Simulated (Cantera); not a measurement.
An isothermal, constant-pressure homogeneous reactor starts with C₂H₄ : O₂ : N₂ = 0.021 : 0.0063 : 1 (molar parts), at 1450 K and 0.510 bar. Integrator tolerance rtol = 1e-08.

Cantera simulation using GRI-Mech 3.0 (53 species, 325 reactions); the numbers are that mechanism's predictions, not measurements. GRI-Mech 3.0 was tuned for natural gas; its chemistry of ethylene as a main component is partial and can be far from experiment. GRI-Mech 3.0 stops at C3 and has no aromatics, soot or wall deposition, so with more carbon than oxygen in the feed, carbon stays in small species such as C2H2 where larger ones or solid carbon would form.

Question: What does this change do: C2H4 0.021 to 0.0091 parts?

Answer: 
```json
[
 {"quantity": "x(C₂H₄) at 1.00 s", "before": "7.00e-5 (gas-phase equilibrium 1.53e-5)", "after": "1.01e-5 (gas-phase equilibrium 4.45e-7)"},
 {"quantity": "x(O₂) at 1.00 s", "before": "1.71e-7 (gas-phase equilibrium <1e-12)", "after": "3.97e-7 (gas-phase equilibrium <1e-12)"},
 {"quantity": "x(N₂O) at 1.00 s", "before": "<1e-12 (gas-phase equilibrium <1e-12)", "after": "1.50e-11 (gas-phase equilibrium <1e-12)"},
 {"quantity": "x(HCO) at 1.00 s", "before": "1.59e-11 (gas-phase equilibrium 2.58e-11)", "after": "1.11e-11 (gas-phase equilibrium 2.01e-11)"},
 {"quantity": "x(CH₂O) at 1.00 s", "before": "3.29e-9 (gas-phase equilibrium 6.96e-11)", "after": "6.33e-9 (gas-phase equilibrium 4.14e-11)"},
 {"quantity": "x(C₂H₂) at 1.00 s", "before": "0.0149 (gas-phase equilibrium 0.00247)", "after": "0.00464 (gas-phase equilibrium 0.000124)"},
 {"quantity": "x(CH₃) at 1.00 s", "before": "2.87e-6 (gas-phase equilibrium 2.58e-7)", "after": "1.64e-6 (gas-phase equilibrium 3.36e-8)"}
]
```
